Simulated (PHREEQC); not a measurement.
1 g of hydrous ferric oxide (600 m²/g; 0.2 weak and 0.005 strong sites per Fe, Dzombak-Morel constants, diffuse double layer) in 1 kg of water with 0.05 mol/kgw of an inert sodium salt and 0.091 mmol/kgw NaAsO2, at 25 °C; the pH is set by adding NaOH or the inert anion's acid. The system is closed to oxygen. No CO2 enters from the air. Nothing may precipitate in this run.

Computed with PHREEQC (ion-association model, wateq4f.dat).

```tsv
pH	As sorbed (%)	surface charge σ (C/m²)	surface potential ψ (mV)
3	94.9	0.345	167
3.38	97.5	0.331	165
4.12	99.2	0.275	156
4.5	99.5	0.234	148
5.25	99.7	0.152	126
5.62	99.7	0.118	113
6.38	99.8	0.064	83
6.75	99.8	0.045	67
7.5	99.8	0.017	31
7.88	99.8	0.006	12
8.62	99.7	-0.014	-26
9	99.6	-0.026	-45
```

The oxide is taken as insoluble; below pH 4 it would dissolve.
